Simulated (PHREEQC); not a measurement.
Consider water at 20 °C with 1.5 mol K2CO3 and 0.017 mol NaHCO3 per kg of water. Closed to the air; pH follows from the charge balance.

Computed with PHREEQC (Pitzer model, pitzer.dat).

**Question.** Give the saturation index SI = log(IAP/K) of Kalicinite (KHCO3), Nahcolite (NaHCO3), Natron (Na2CO3:10H2O), before anything precipitates. Which could form?

**Answer.** Kalicinite -2.36; Nahcolite -3.97; Natron -4.76. All of them are undersaturated. (pH 11.71.)

In brines, pH and single-ion activities rest on the MacInnes convention.

A positive SI says that a solid can form, not how fast.
